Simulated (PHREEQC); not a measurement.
Part of a PHREEQC output (ion-association model, phreeqc.dat) (species under 1e-09 mol/kgw left out):

```
Initial solution 1.

-----------------------------Solution composition------------------------------

	Elements           Molality       Moles

	Cl                3.200e-03   3.200e-03
	Fe(2)             3.200e-04   3.200e-04
	Na                1.620e-03   1.620e-03
	S(6)              1.130e-03   1.130e-03

----------------------------Description of solution----------------------------

                                       pH  =   2.555      Charge balance
                                       pe  =   4.000
    Specific Conductance (µS/cm,  25°C)  = 1465
                        Density (g/cm³)  =   0.99725
                               Volume (L)  =   1.00304
                        Activity of water  =   1.000
                 Ionic strength (mol/kgw)  =   6.414e-03
                       Mass of water (kg)  =   1.000e+00
                 Total alkalinity (eq/kg)  =  -3.200e-03
                       Temperature (°C)  =  25.00
                  Electrical balance (eq)  =   3.930e-11
 Percent error, 100*(Cat-|An|)/(Cat+|An|)  =   0.00
                               Iterations  =   7
                                  Total H  = 1.110156e+02
                                  Total O  = 5.551074e+01

----------------------------Distribution of species----------------------------

                                               Log       Log       Log    mole V
   Species          Molality    Activity  Molality  Activity     Gamma  cm³/mol

   H+              3.008e-03   2.787e-03    -2.522    -2.555    -0.033      0.00
   H2O             5.551e+01   9.998e-01     1.744    -0.000     0.000     18.07
Cl            3.200e-03
   Cl-             3.199e-03   2.937e-03    -2.495    -2.532    -0.037     18.12
   FeCl+           9.375e-07   8.612e-07    -6.028    -6.065    -0.037     (0)
Fe(2)         3.200e-04
   Fe+2            2.940e-04   2.125e-04    -3.532    -3.673    -0.141    -21.98
   FeSO4           2.455e-05   2.458e-05    -4.610    -4.609     0.001     18.97
   FeCl+           9.375e-07   8.612e-07    -6.028    -6.065    -0.037     (0)
   FeHSO4+         4.902e-07   4.504e-07    -6.310    -6.346    -0.037     (0)
Na            1.620e-03
   Na+             1.615e-03   1.485e-03    -2.792    -2.828    -0.036     -1.41
   NaSO4-          5.258e-06   4.843e-06    -5.279    -5.315    -0.036     14.15
S(6)          1.130e-03
   SO4-2           9.078e-04   6.506e-04    -3.042    -3.187    -0.145     14.70
   HSO4-           1.919e-04   1.763e-04    -3.717    -3.754    -0.037     40.32
   FeSO4           2.455e-05   2.458e-05    -4.610    -4.609     0.001     18.97
   NaSO4-          5.258e-06   4.843e-06    -5.279    -5.315    -0.036     14.15
   FeHSO4+         4.902e-07   4.504e-07    -6.310    -6.346    -0.037     (0)

------------------------------Saturation indices-------------------------------

  Phase               SI** log IAP   log K(298 K,   1 atm)

  H2(g)           -13.16    -16.26   -3.10  H2
  H2O(g)           -1.50     -0.00    1.50  H2O
  Halite           -6.93     -5.36    1.57  NaCl
  Melanterite      -4.65     -6.86   -2.21  FeSO4:7H2O
  O2(g)           -56.97    -59.86   -2.89  O2

**For a gas, SI = log10(fugacity). Fugacity = pressure * phi / 1 atm.
  For ideal gases, phi = 1.
```

Problem. What share of the Fe does its main species hold, and what mean charge does dissolved Fe carry?

Solution. Fe+2 holds 92 % of the Fe; over all its species the charge per Fe is 1.84.

This is a speciation only: nothing precipitates in the calculation. Rows of some solids may be left out of the saturation table. The pe isn't typed and stays at its default of 4, so the indices of metals, sulfur and redox gases mean little.
